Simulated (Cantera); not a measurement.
Source: NASA polynomial tables (part measured, part estimated), evaluated in Cantera. Values are per mole of reaction as written; species without (g) are pure solids or liquids, kept so even where they would boil at 1 bar.

Question: Between 648 and 1148 K, where is each reaction favourable under standard conditions?
- CuO ⇌ Cu + O(g)
- Cu2O ⇌ CuO + Cu
- CuF2(g) + CuO ⇌ Cu2O + F2(g)

Answer: 
- CuO ⇌ Cu + O(g): ΔG° is 307 kJ at 648 K and 232 kJ at 1148 K; it stays positive (K < 1). ΔH° is 402 kJ and ΔS° 148 J/K at 1148 K.
- Cu2O ⇌ CuO + Cu: ΔG° is 25 kJ at 648 K and 31 kJ at 1148 K; it stays positive (K < 1). ΔH° is 18 kJ and ΔS° -12 J/K at 1148 K.
- CuF2(g) + CuO ⇌ Cu2O + F2(g): ΔG° is 261 kJ at 648 K and 267 kJ at 1148 K; it stays positive (K < 1). ΔH° is 256 kJ and ΔS° -9 J/K at 1148 K.
